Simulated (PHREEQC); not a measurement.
Synthetic water in mmol/kgw, 5 °C, pH 6.74: Na 105; K 0.00427; Ca 2.85; Mg 4.47; Cl 117; S(6) 2.87; Alkalinity (meq/kgw) 0.00171; Ba 0.02; Si 1.4.

Valence states are taken as typed.

The numbers come from PHREEQC with the Pitzer model, pitzer.dat.

Each row changes one thing in this solution. This is a speciation only: nothing precipitates in the calculation.

```
case                                         HCO3- (mol/kgw)  H3SiO4- (mol/kgw)  CO2 (mol/kgw)  HSO4- (mol/kgw)  MgOH+ (mol/kgw)  CO3-2 (mol/kgw)  SI of SiO2(a) (SiO2)  SI of Gypsum (CaSO4:2H2O)
-------------------------------------------  ---------------  -----------------  -------------  ---------------  ---------------  ---------------  --------------------  -------------------------
as made                                              1.19e-6            7.40e-7        5.92e-7          9.92e-9          2.33e-9         5.48e-10                 +0.01                      -1.52
S(6) from 2.87 to 1.44 mmol/kgw                      1.18e-6            7.39e-7            ___          5.00e-9          2.35e-9              ___                 +0.01                      -1.80
pH from 6.74 to 6.44 at the same alkalinity              ___            3.71e-7            ___              ___          1.17e-9         4.16e-10                 +0.01                      -1.52
```

Some entries are withheld; supply them.


- S(6) from 2.87 to 1.44 mmol/kgw, CO2 (mol/kgw): 5.94e-7
- S(6) from 2.87 to 1.44 mmol/kgw, CO3-2 (mol/kgw): 5.45e-10
- pH from 6.74 to 6.44 at the same alkalinity, HCO3- (mol/kgw): 1.80e-6
- pH from 6.74 to 6.44 at the same alkalinity, CO2 (mol/kgw): 1.79e-6
- pH from 6.74 to 6.44 at the same alkalinity, HSO4- (mol/kgw): 1.98e-8

Species that the database lacks are ignored. Some of these states are supersaturated (in Barite, for instance). Away from 25 °C the constants follow the database's enthalpies or fits; those with neither stay at their 25 °C values.
